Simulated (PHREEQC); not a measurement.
0.35 g of hydrous ferric oxide (600 m²/g; 0.2 weak and 0.005 strong sites per Fe, Dzombak-Morel constants, diffuse double layer) in 1 kg of water with 0.001 mol/kgw of an inert sodium salt and 0.0046 mmol/kgw CdCl2, at 25 °C; the pH is set by adding NaOH or the inert anion's acid. Oxygen alone is held at its pressure in air (log pO2 = -0.68). The system is closed to CO2. Precipitation was switched off in this run.

All values are PHREEQC results (ion-association model, wateq4f.dat), not measurements.

```csv
pH,Cd sorbed (%),surface charge σ (C/m²),surface potential ψ (mV)
3,0.0,0.258,232
3.5,0.0,0.180,224
4,0.0,0.121,209
4.5,0.1,0.080,190
5,0.5,0.051,169
5.5,4.1,0.032,145
6,26.1,0.019,119
6.5,73.9,0.011,92
7,96.1,0.006,64
7.5,99.6,0.003,36
8,100.0,0.001,7
8.5,100.0,-0.002,-22
9,100.0,-0.004,-51
```

The oxide is taken as insoluble; below pH 4 it would dissolve.
